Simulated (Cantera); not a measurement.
# Reactions in the system Cl-N-Ti

Cantera with NASA thermochemical tables; ideal gases at 1 bar, condensed phases pure. Values are per mole of reaction as written; species without (g) are pure solids or liquids, kept so even where they would boil at 1 bar. TiN: taken at fixed stoichiometry.

TiN → N(g) + Ti

```tsv
T (K)	ΔH° (kJ)	ΔS° (J/K)	ΔG° (kJ)	log10 K
300	810.4	153.8	764.2	-133.06
375	810.8	155.3	752.6	-104.83
385	810.9	155.4	751.0	-101.90
395	810.9	155.5	749.5	-99.11
405	811.0	155.6	747.9	-96.46
415	811.0	155.7	746.4	-93.94
425	811.0	155.8	744.8	-91.54
435	811.0	155.8	743.3	-89.25
445	811.1	155.9	741.7	-87.06
455	811.1	155.9	740.1	-84.97
465	811.1	156.0	738.6	-82.97
475	811.1	156.0	737.0	-81.05
```

2 Cl(g) + TiN → TiCl2 + N(g)

| T (K) | ΔH° (kJ) | ΔS° (J/K) | ΔG° (kJ) | log10 K |
|---|---|---|---|---|
| 300 | 52.3 | -119.9 | 88.2 | -15.36 |
| 375 | 52.9 | -118.2 | 97.2 | -13.53 |
| 385 | 52.9 | -118.0 | 98.3 | -13.34 |
| 395 | 53.0 | -117.8 | 99.5 | -13.16 |
| 405 | 53.0 | -117.7 | 100.7 | -12.99 |
| 415 | 53.1 | -117.6 | 101.9 | -12.82 |
| 425 | 53.1 | -117.4 | 103.1 | -12.67 |
| 435 | 53.2 | -117.3 | 104.2 | -12.52 |
| 445 | 53.2 | -117.2 | 105.4 | -12.37 |
| 455 | 53.3 | -117.1 | 106.6 | -12.23 |
| 465 | 53.3 | -117.0 | 107.7 | -12.10 |
| 475 | 53.4 | -116.9 | 108.9 | -11.98 |

TiCl4 → 2 Cl(g) + TiCl2

| T (K) | ΔH° (kJ) | ΔS° (J/K) | ΔG° (kJ) | log10 K |
|---|---|---|---|---|
| 300 | 531.2 | 165.1 | 481.7 | -83.87 |
| 375 | 529.0 | 158.4 | 469.6 | -65.41 |
| 385 | 528.7 | 157.6 | 468.0 | -63.50 |
| 395 | 528.4 | 156.9 | 466.4 | -61.68 |
| 405 | 528.1 | 156.2 | 464.9 | -59.96 |
| 415 | 527.9 | 155.5 | 463.3 | -58.31 |
| 425 | 527.6 | 154.9 | 461.8 | -56.75 |
| 435 | 527.3 | 154.3 | 460.2 | -55.26 |
| 445 | 527.1 | 153.7 | 458.7 | -53.84 |
| 455 | 526.8 | 153.1 | 457.1 | -52.48 |
| 465 | 526.5 | 152.5 | 455.6 | -51.18 |
| 475 | 526.3 | 151.9 | 454.1 | -49.93 |
